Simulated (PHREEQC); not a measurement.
PHREEQC input (ion-association model, wateq4f.dat):

```
SOLUTION 1
  temp 25
  units mol/kgw
  pH 7 charge
  Cl 0.087
  S(6) 0.013072
  Mn(2) 0.013
  Na 0.000144
END
```

Output (species under 1e-12 mol/kgw left out):

```
Initial solution 1.

-----------------------------Solution composition------------------------------

	Elements           Molality       Moles

	Cl                8.700e-02   8.700e-02
	Mn(2)             1.300e-02   1.300e-02
	Na                1.440e-04   1.440e-04
	S(6)              1.307e-02   1.307e-02

----------------------------Description of solution----------------------------

                                       pH  =   1.195      Charge balance
                                       pe  =   4.000
                        Activity of water  =   0.997
                 Ionic strength (mol/kgw)  =   1.149e-01
                       Mass of water (kg)  =   1.000e+00
                 Total alkalinity (eq/kg)  =  -8.700e-02
                       Temperature (°C)  =  25.00
                  Electrical balance (eq)  =  -7.554e-14
 Percent error, 100*(Cat-|An|)/(Cat+|An|)  =  -0.00
                               Iterations  =   8
                                  Total H  = 1.110994e+02
                                  Total O  = 5.555850e+01

----------------------------Distribution of species----------------------------

                                               Log       Log       Log    mole V
   Species          Molality    Activity  Molality  Activity     Gamma  cm³/mol

   H+              7.790e-02   6.385e-02    -1.108    -1.195    -0.086      0.00
   H2O             5.551e+01   9.968e-01     1.744    -0.001     0.000     18.07
Cl            8.700e-02
   Cl-             8.553e-02   6.449e-02    -1.068    -1.191    -0.123     (0)
   MnCl+           1.405e-03   1.088e-03    -2.852    -2.963    -0.111     (0)
   MnCl2           2.983e-05   3.063e-05    -4.525    -4.514     0.011     (0)
   MnCl3-          7.025e-07   5.440e-07    -6.153    -6.264    -0.111     (0)
Mn(2)         1.300e-02
   Mn+2            1.076e-02   4.142e-03    -1.968    -2.383    -0.415     (0)
   MnCl+           1.405e-03   1.088e-03    -2.852    -2.963    -0.111     (0)
   MnSO4           8.068e-04   8.284e-04    -3.093    -3.082     0.011     (0)
   MnCl2           2.983e-05   3.063e-05    -4.525    -4.514     0.011     (0)
   MnCl3-          7.025e-07   5.440e-07    -6.153    -6.264    -0.111     (0)
   MnOH+           2.146e-12   1.662e-12   -11.668   -11.779    -0.111     (0)
Na            1.440e-04
   Na+             1.432e-04   1.109e-04    -3.844    -3.955    -0.111     (0)
   NaSO4-          8.017e-07   6.252e-07    -6.096    -6.204    -0.108     (0)
S(6)          1.307e-02
   HSO4-           9.103e-03   6.983e-03    -2.041    -2.156    -0.115     (0)
   SO4-2           3.161e-03   1.125e-03    -2.500    -2.949    -0.449     (0)
   MnSO4           8.068e-04   8.284e-04    -3.093    -3.082     0.011     (0)
   NaSO4-          8.017e-07   6.252e-07    -6.096    -6.204    -0.108     (0)

------------------------------Saturation indices-------------------------------

  Phase               SI** log IAP   log K(298 K,   1 atm)

  Birnessite      -33.21     10.39   43.60  MnO2
  H2(g)           -10.39    -13.54   -3.15  H2
  H2O(g)           -1.51     -0.00    1.51  H2O
  Halite           -6.73     -5.15    1.58  NaCl
  Hausmannite     -50.63     10.40   61.03  Mn3O4
  Manganite       -20.14      5.20   25.34  MnOOH
  Mirabilite       -9.76    -10.87   -1.11  Na2SO4:10H2O
  MnCl2:4H2O       -7.48     -4.77    2.71  MnCl2:4H2O
  MnSO4            -8.00     -5.33    2.67  MnSO4
  Nsutite         -32.17     10.39   42.56  MnO2
  O2(g)           -62.41    -65.30   -2.89  O2
  Pyrochroite     -15.20      0.00   15.20  Mn(OH)2
  Pyrolusite      -30.99     10.39   41.38  MnO2
  Thenardite      -10.68    -10.86   -0.18  Na2SO4

**For a gas, SI = log10(fugacity). Fugacity = pressure * phi / 1 atm.
  For ideal gases, phi = 1.
```

Precipitation was switched off in this run. Rows of some solids may be left out of the saturation table. The pe isn't typed and stays at its default of 4, so the indices of metals, sulfur and redox gases mean little.
